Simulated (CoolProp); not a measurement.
A single-stage vapour-compression cycle with the fluid: evaporating at 298.15 K (dew point), condensing at 352.15 K (bubble point), superheat 0 K, subcooling 0 K, compressor efficiency 0.9, no pressure losses. The same conditions are run with several fluids, on thermodynamics alone (safety and materials aside).

Model: reference Helmholtz-energy equation of state of each fluid (R1234yf: Lemmon 2022; isobutene: Lemmon 2005; sulfur dioxide: Gao 2016; R114: Platzer 1990; R134a: Tillner-Roth 1994; R236FA: Pan 2012), in CoolProp. The equations of Platzer and Polt are older, rougher fits.

```csv
fluid,cooling COP,pressure ratio,discharge temperature (K),refrigerating effect (kJ/kg),volumetric capacity (kJ/m³)
R1234yf,2.53,3.62,353.8,60.3,2280
isobutene,3.59,3.93,352.2,221,1670
sulfur dioxide,4.00,4.48,415.8,278,3020
R114,3.39,4.24,352.2,71.7,1140
R134a,3.04,3.87,360.1,91.8,2970
R236FA,3.15,4.48,352.1,74.2,1360
```

The compression ends wet for: isobutene; R114; R236FA.
